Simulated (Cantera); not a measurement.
An adiabatic, constant-volume homogeneous reactor starts with C₂H₄ : O₂ : N₂ = 1 : 8.57 : 32.2 (molar parts), equivalence ratio 0.35, at 1725 K and 4.93 atm. Integrator tolerance rtol = 1e-08.

Model: GRI-Mech 3.0 (53 species, 325 reactions), integrated in Cantera. GRI-Mech 3.0 was tuned for natural gas; its chemistry of ethylene as a main component is partial and can be far from experiment.

Q: What does this change do: O2 8.57 to 11 parts?

A: 
```tsv
quantity	before	after
time of steepest temperature rise	4.79 µs	4.69 µs
temperature at 0.200 s	2619 K	2574 K
equilibrium temperature	2619 K	2574 K
x(C₂H₄) at 0.200 s	<1e-12 (gas-phase equilibrium <1e-12)	<1e-12 (gas-phase equilibrium <1e-12)
x(O₂) at 0.200 s	0.121 (gas-phase equilibrium 0.121)	0.167 (gas-phase equilibrium 0.167)
x(CH₃) at 0.200 s	<1e-12 (gas-phase equilibrium <1e-12)	<1e-12 (gas-phase equilibrium <1e-12)
x(HCO) at 0.200 s	9.40e-10 (gas-phase equilibrium 9.40e-10)	4.45e-10 (gas-phase equilibrium 4.45e-10)
x(C₂H₆) at 0.200 s	<1e-12 (gas-phase equilibrium <1e-12)	<1e-12 (gas-phase equilibrium <1e-12)
x(H₂O) at 0.200 s	0.0434 (gas-phase equilibrium 0.0434)	0.0413 (gas-phase equilibrium 0.0413)
x(HCN) at 0.200 s	1.01e-11 (gas-phase equilibrium 1.01e-11)	3.66e-12 (gas-phase equilibrium 3.66e-12)
```

Q: What does this change do: pressure from 4.93 atm to 7.20 atm?

A: 
```tsv
quantity	before	after
time of steepest temperature rise	4.79 µs	3.46 µs
temperature at 0.200 s	2619 K	2629 K
equilibrium temperature	2619 K	2629 K
x(C₂H₄) at 0.200 s	<1e-12 (gas-phase equilibrium <1e-12)	<1e-12 (gas-phase equilibrium <1e-12)
x(O₂) at 0.200 s	0.121 (gas-phase equilibrium 0.121)	0.121 (gas-phase equilibrium 0.121)
x(CH₃) at 0.200 s	<1e-12 (gas-phase equilibrium <1e-12)	<1e-12 (gas-phase equilibrium <1e-12)
x(HCO) at 0.200 s	9.40e-10 (gas-phase equilibrium 9.40e-10)	9.49e-10 (gas-phase equilibrium 9.49e-10)
x(C₂H₆) at 0.200 s	<1e-12 (gas-phase equilibrium <1e-12)	<1e-12 (gas-phase equilibrium <1e-12)
x(H₂O) at 0.200 s	0.0434 (gas-phase equilibrium 0.0434)	0.0438 (gas-phase equilibrium 0.0438)
x(HCN) at 0.200 s	1.01e-11 (gas-phase equilibrium 1.01e-11)	1.04e-11 (gas-phase equilibrium 1.04e-11)
```
